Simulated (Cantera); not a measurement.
A closed system holds: 1 mol CHF₃, 0.39 mol Si, at 1575 K and 0.00960 bar.

Cantera equilibrium calculation (NASA polynomials, part measured and part estimated; ideal gas, pure solids and liquids). Candidate condensed phases: C, C₆H₆, C₇H₈, C₈H₁₈, Si, SiC; 113 gas species. Gases not in the tables: C₂F₆ and larger saturated fluorocarbons. Equilibrium is a limit: real reactors are often held back by kinetics, nucleation or transport.

Base state: HF 0.666, SiF₄ 0.260, CF₄ 0.0731, CF₂ 0.000342, F 0.000112, CF₃ 3.35e-5 (mole fractions); condensed: C(graphite).

Task: What changes in the equilibrium state with this change: Si from 0.39 to 0.69 mol?

Result: 
```csv
species,before,after
SiF₄,0.260,0.511
H₂,1.35e-8,0.281
HF,0.666,0.195
CF₄,0.0731,<1e-9
SiF₃,3.86e-7,0.0119
SiHF₃,<1e-9,0.000605
CF₂,0.000342,<1e-9
"C(graphite), mol",0.890,1.000
```
The tables' values for SiF₃, SiF₂ are old estimates; treat these amounts as uncertain.

Task: What changes in the equilibrium state with this change: Si from 0.39 to 0.075 mol?

Result: 
| species | before | after |
|---|---|---|
| HF | 0.666 | 0.666 |
| CF₄ | 0.0731 | 0.283 |
| SiF₄ | 0.260 | 0.0500 |
| CF₂ | 0.000342 | 0.000673 |
| CF₃ | 3.35e-5 | 9.23e-5 |
| F | 0.000112 | 0.000157 |
| C(graphite), mol | 0.890 | 0.575 |

Task: What changes in the equilibrium state with this change: 0.36 mol Cl₂ added?

Result: 
```
species           before    after
----------------  ------  -------
HF                 0.666    0.439
Cl                     0    0.208
SiF₄               0.260    0.190
HCl                    0   0.0487
Cl₂                    0   0.0466
CF₄               0.0731   0.0648
CClF₃                  0  0.00120
ClF                    0  5.05e-5
CCl₂F₂                 0  1.78e-5
C(graphite), mol   0.890    0.864
```
